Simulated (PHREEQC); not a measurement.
## Arsenic or selenium liquor

Make-up at 20 °C: 8.5 mmol/kgw H3AsO4, 0.11 mmol/kgw NaHCO3 and 145 mmol/kgw CuSO4. Closed to the air; pH follows from the charge balance.

All values are PHREEQC results (ion-association model, wateq4f.dat), not measurements.

| Item | Value |
|---|---|
| pH | 2.72 |
| ionic strength | 0.293 mol/kgw |
| total alkalinity | -8.39 meq/kg |

| species | molality | activity | log γ |
|---|---|---|---|
| Cu+2 | 0.0738 | 0.0217 | -0.531 |
| CuSO4 | 0.0712 | 0.0762 | 0.029 |
| SO4-2 | 0.0695 | 0.0178 | -0.592 |
| H2AsO4- | 0.00679 | 0.00500 | -0.133 |
| HSO4- | 0.00424 | 0.00298 | -0.152 |
| H+ | 0.00245 | 0.00192 | -0.105 |
| H3AsO4 | 0.00171 | 0.00183 | 0.029 |
| CO2 | 0.000110 | 0.000117 | 0.029 |
| Na+ | 0.000101 | 7.36e-5 | -0.138 |
| NaSO4- | 8.77e-6 | 6.35e-6 | -0.140 |
| HAsO4-2 | 6.01e-7 | 1.76e-7 | -0.533 |
| CuHCO3+ | 3.74e-7 | 2.75e-7 | -0.133 |
| CuOH+ | 1.63e-7 | 1.13e-7 | -0.160 |
| HCO3- | 3.48e-8 | 2.52e-8 | -0.140 |

This is a speciation only: nothing precipitates in the calculation. The database has no arsenate complexes of Cu.
